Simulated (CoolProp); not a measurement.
The fluid at 298.15 K and 0.386 MPa is throttled through a valve to 0.0707 MPa with no heat exchange. The same conditions are run with several fluids, on thermodynamics alone (safety and materials aside).

Computed with CoolProp (reference Helmholtz-energy equation of state of each fluid (ethylene: Smukala 2000; CHF3 (R23): Penoncello 2003; nitrogen: Span 2000; C3F8 (R218): Lemmon 2006; CF4 (R14): Platzer 1990)). The equations of Platzer and Polt are older, rougher fits.

Task: Rank ethylene, CHF3 (R23), nitrogen, C3F8 (R218), CF4 (R14) by temperature change (K), highest first.

Result: nitrogen (-0.7), CF4 (R14) (-1.7), ethylene (-3.3), CHF3 (R23) (-4.1), C3F8 (R218) (-4.4)

```csv
fluid,final density (kg/m³)
ethylene,0.812
CHF3 (R23),2.04
nitrogen,0.801
C3F8 (R218),5.53
CF4 (R14),2.53
```
